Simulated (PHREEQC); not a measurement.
Part of a PHREEQC output (ion-association model, phreeqc.dat) (species under 1e-09 mol/kgw left out):

```
Initial solution 1.

-----------------------------Solution composition------------------------------

	Elements           Molality       Moles

	Ca                4.700e-04   4.700e-04
	Cl                1.609e-01   1.609e-01
	Fe(2)             1.000e-01   1.000e-01
	S(6)              1.000e-01   1.000e-01

----------------------------Description of solution----------------------------

                                       pH  =   1.121      Charge balance
                                       pe  =   4.000
    Specific Conductance (µS/cm,  25°C)  = 42256
                        Density (g/cm³)  =   1.01381
                               Volume (L)  =   1.00717
                        Activity of water  =   0.993
                 Ionic strength (mol/kgw)  =   3.405e-01
                       Mass of water (kg)  =   1.000e+00
                 Total alkalinity (eq/kg)  =  -1.600e-01
                       Temperature (°C)  =  25.00
                  Electrical balance (eq)  =   3.902e-11
 Percent error, 100*(Cat-|An|)/(Cat+|An|)  =   0.00
                               Iterations  =   9
                                  Total H  = 1.111724e+02
                                  Total O  = 5.590622e+01

----------------------------Distribution of species----------------------------

                                               Log       Log       Log    mole V
   Species          Molality    Activity  Molality  Activity     Gamma  cm³/mol

   H+              9.724e-02   7.562e-02    -1.012    -1.121    -0.109      0.00
   H2O             5.551e+01   9.927e-01     1.744    -0.003     0.000     18.07
Ca            4.700e-04
   Ca+2            3.343e-04   9.384e-05    -3.476    -4.028    -0.552    -17.01
   CaSO4           7.824e-05   8.462e-05    -4.107    -4.073     0.034      7.50
   CaHSO4+         5.751e-05   4.206e-05    -4.240    -4.376    -0.136     (0)
Cl            1.609e-01
   Cl-             1.571e-01   1.063e-01    -0.804    -0.974    -0.170     18.58
   FeCl+           3.839e-03   2.808e-03    -2.416    -2.552    -0.136     (0)
Fe(2)         1.000e-01
   Fe+2            6.848e-02   1.914e-02    -1.164    -1.718    -0.554    -21.05
   FeSO4           1.595e-02   1.726e-02    -1.797    -1.763     0.034     18.97
   FeHSO4+         1.173e-02   8.578e-03    -1.931    -2.067    -0.136     (0)
   FeCl+           3.839e-03   2.808e-03    -2.416    -2.552    -0.136     (0)
S(6)          1.000e-01
   HSO4-           5.097e-02   3.728e-02    -1.293    -1.429    -0.136     40.77
   SO4-2           2.121e-02   5.071e-03    -1.673    -2.295    -0.621     16.60
   FeSO4           1.595e-02   1.726e-02    -1.797    -1.763     0.034     18.97
   FeHSO4+         1.173e-02   8.578e-03    -1.931    -2.067    -0.136     (0)
   CaSO4           7.824e-05   8.462e-05    -4.107    -4.073     0.034      7.50
   CaHSO4+         5.751e-05   4.206e-05    -4.240    -4.376    -0.136     (0)

------------------------------Saturation indices-------------------------------

  Phase               SI** log IAP   log K(298 K,   1 atm)

  Gypsum           -1.75     -6.33   -4.58  CaSO4:2H2O
  H2(g)           -10.29    -13.39   -3.10  H2
  H2O(g)           -1.51     -0.00    1.50  H2O
  Melanterite      -1.83     -4.04   -2.21  FeSO4:7H2O
  O2(g)           -62.71    -65.60   -2.89  O2

**For a gas, SI = log10(fugacity). Fugacity = pressure * phi / 1 atm.
  For ideal gases, phi = 1.
```

What share of the S does its main species hold, and what mean charge does dissolved S carry?

HSO4- holds 51 % of the S; over all its species the charge per S is -0.82.

No solid was allowed to form. Rows of some solids may be left out of the saturation table. The pe isn't typed and stays at its default of 4, so the indices of metals, sulfur and redox gases mean little. The printed conductance leaves out ions that have no diffusion coefficient in the database.
